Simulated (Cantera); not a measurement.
Predominance diagram of Fe at 1575 K against the partial pressures of O₂ and SO₂ (log10, bar). Source: NASA polynomial tables (part measured, part estimated), evaluated in Cantera. Candidates: Fe(γ), FeO(s), FeS(l), Fe₂O₃(s), Fe₃O₄(s). Only these pure phases compete in this equilibrium. FeO, FeS: taken at fixed stoichiometry.

Task: Which phase is stable at these pairs, and which metal-bearing vapour leads over it? (-9.7, -11); (0, -3); (0, -13); (-10.9, -9); (-15.7, -11); (-8.5, -10); (-19.4, -11)

Result: 
```tsv
log p(O₂)	log p(SO₂)	phase	chief vapour	log p (bar)
-9.7	-11	FeO(s)	Fe	-7.0
0	-3	Fe₂O₃(s)	FeO	-10.1
0	-13	Fe₂O₃(s)	FeO	-10.1
-10.9	-9	FeO(s)	Fe	-6.4
-15.7	-11	Fe(γ)	Fe	-6.2
-8.5	-10	FeO(s)	Fe	-7.6
-19.4	-11	FeS(l)	Fe	-8.6
```
